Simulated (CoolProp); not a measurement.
The fluid at 298.15 K and 0.205 MPa (gas) is heated at constant pressure to 479.6 K. The same conditions are run with several fluids, on thermodynamics alone (safety and materials aside).

The numbers come from the reference Helmholtz-energy equation of state of each fluid (nitrogen: Span 2000; R22: Kamei 1995; R1123: Akasaka 2020) in CoolProp.

Question: Rank nitrogen, R22, R1123 by heat (kJ/kg), highest first.

Answer: nitrogen (190), R1123 (179), R22 (138)

| fluid | final density (kg/m³) |
|---|---|
| nitrogen | 1.44 |
| R22 | 4.47 |
| R1123 | 4.23 |
